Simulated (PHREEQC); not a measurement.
**Nickel, zinc or cadmium bath**

Solution (20 °C): 20 mmol/kgw ZnCl2, 0.18 mmol/kgw Na2SO4 and 1.8 mmol/kgw FeSO4. Closed to the air; pH follows from the charge balance.

Equilibrium calculation in PHREEQC: ion-association model, phreeqc.dat.

Q: Give the saturation index SI = log(IAP/K) of Zn(OH)2(e) (Zn(OH)2), Melanterite (FeSO4:7H2O), before anything precipitates. Which could form?

A: Zn(OH)2(e) -2.71; Melanterite -4.17. All of them are undersaturated. (pH 5.44.)

A positive SI says that a solid can form, not how fast.
